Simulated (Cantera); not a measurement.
A closed system holds: 1 mol Si, 3.3 mol Br2, 5.8 mol H2, at 600 K and 0.410 bar.

Equilibrium computed with Cantera from the NASA thermochemical tables; the gas is ideal and each condensed phase is pure. Candidate condensed phases: Br2, Si; 19 gas species. The numbers say what is thermodynamically allowed, not how fast it happens.

Base state: H2 0.556, HBr 0.321, SiBr4 0.123 (mole fractions); condensed: gas only.

Task: What changes in the equilibrium state with this change: temperature from 600 K to 1448.15 K?

Result: 
```tsv
species	before	after
H2	0.556	0.482
HBr	0.321	0.399
SiBr4	0.123	0.0639
SiBr2	<1e-9	0.0393
SiBr3	<1e-9	0.0105
Br	<1e-9	0.00102
SiH2Br2	<1e-9	0.000127
H	<1e-9	1.00e-5
SiHBr3	2.97e-6	0.00411
```
The tables' values for SiBr3 are old estimates; treat these amounts as uncertain.
